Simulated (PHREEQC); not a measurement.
PHREEQC input (Pitzer model, pitzer.dat):

```
SOLUTION 1
  temp 24
  units mol/kgw
  pH 7 charge
  Cl 0.23
  S(6) 7.2e-05
  Na 0.000144
END
```

Output (species under 1e-10 mol/kgw left out):

```
Initial solution 1.

-----------------------------Solution composition------------------------------

	Elements           Molality       Moles

	Cl                2.300e-01   2.300e-01
	Na                1.440e-04   1.440e-04
	S(6)              7.200e-05   7.200e-05

----------------------------Description of solution----------------------------

                                       pH  =   0.723      Charge balance
                                       pe  =   4.000
    Specific Conductance (µS/cm,  24°C)  = 74509
                        Density (g/cm³)  =   1.00143
                               Volume (L)  =   1.00696
                        Activity of water  =   0.992
                 Ionic strength (mol/kgw)  =   2.301e-01
                       Mass of water (kg)  =   1.000e+00
                 Total alkalinity (eq/kg)  =  -2.300e-01
                       Temperature (°C)  =  24.00
                  Electrical balance (eq)  =   6.399e-10
 Percent error, 100*(Cat-|An|)/(Cat+|An|)  =   0.00
                               Iterations  =  14
                         Gamma iterations  =   3
                      Osmotic coefficient  =   0.94790
                         Density of water  =   0.99729
                                  Total H  = 1.112424e+02
                                  Total O  = 5.550650e+01

----------------------------Distribution of species----------------------------

                                                    MacInnes  MacInnes
                                MacInnes       Log       Log       Log    mole V
   Species          Molality    Activity  Molality  Activity     Gamma  cm³/mol

   H+              2.299e-01   1.895e-01    -0.638    -0.723    -0.084      0.00
   H2O             5.551e+01   9.922e-01     1.744    -0.003     0.000     18.06
Cl            2.300e-01
   Cl-             2.300e-01   1.625e-01    -0.638    -0.789    -0.151     18.46
Na            1.440e-04
   Na+             1.440e-04   1.145e-04    -3.842    -3.941    -0.100     -0.94
S(6)          7.200e-05
   HSO4-           5.504e-05   4.196e-05    -4.259    -4.377    -0.118     40.61
   SO4-2           1.696e-05   2.391e-06    -4.771    -5.622    -0.851     16.54

------------------------------Saturation indices-------------------------------

  Phase               SI** log IAP   log K(297 K,   1 atm)

  H2O(g)           -1.53     -0.00    1.53  H2O
  Halite           -6.31     -4.73    1.58  NaCl
  Mirabilite      -12.25    -13.54   -1.28  Na2SO4:10H2O
  Thenardite      -13.21    -13.50   -0.30  Na2SO4

**For a gas, SI = log10(fugacity). Fugacity = pressure * phi / 1 atm.
  For ideal gases, phi = 1.
```

No solid was allowed to form. Complexes and solids missing from the database can't appear. Rows of some solids may be left out of the saturation table. The pe isn't typed and stays at its default of 4, so the indices of metals, sulfur and redox gases mean little.
